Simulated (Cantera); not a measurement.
What does this Cantera script print?

```python
import numpy as np
import cantera as ct

gas_names = """
    H H2 N NH NH2 NH3 N2 N2H2 N2H4 Ti
""".split()
cond_names = """
    Ti(a) Ti(b) Ti(L) TiN(s) TiN(L)
""".split()


# ... load() reads the species with a 1 bar reference pressure and builds the phases ...
atoms = {
    'TiN': {'Ti': 1, 'N': 1},
    'H2': {'H': 2},
}
top_T = {}  # K; cautious upper limits of use, not melting points


# ... equilibrate(T, P, feed) seeds the gas with the atoms and calls Mixture.equilibrate('TP', solver="vcs", rtol=1e-11, max_steps=5000) ...
results = []
feed = {'TiN': 1, 'H2': 6.6}  # mol
T = 1198  # K
P = 37000  # Pa
mix = equilibrate(T, P, feed)
results.append((T, P, feed, dict(zip(mix.species_names, mix.species_moles))))
print(gas.report(threshold=1e-05))
for i in range(1, mix.n_phases):
    print(f"{mix.phase(i).name:16s} {mix.phase_moles(i):12.5e} mol")
```

Output:

```
       temperature   1198 K
          pressure   37000 Pa
           density   0.0074886 kg/m^3
  mean mol. weight   2.016 kg/kmol
   phase of matter   gas

                          1 kg             1 kmol
                     ---------------   ---------------
          enthalpy        1.3269e+07        2.6751e+07  J
   internal energy        8.3284e+06         1.679e+07  J
           entropy             89302        1.8003e+05  J/K
    Gibbs function       -9.3715e+07       -1.8893e+08  J
 heat capacity c_p             15417             31080  J/K
 heat capacity c_v             11293             22766  J/K

                      mass frac. Y      mole frac. X     chem. pot. / RT
                     ---------------   ---------------   ---------------
                H2                 1                 1           -18.967
     [   +9 minor]        1.5627e-07        3.1253e-07

Ti(b)             0.00000e+00 mol
TiN(s)            1.00000e+00 mol
```

Cantera equilibrium calculation (NASA polynomials, part measured and part estimated; ideal gas, pure solids and liquids). TiN: taken at fixed stoichiometry.
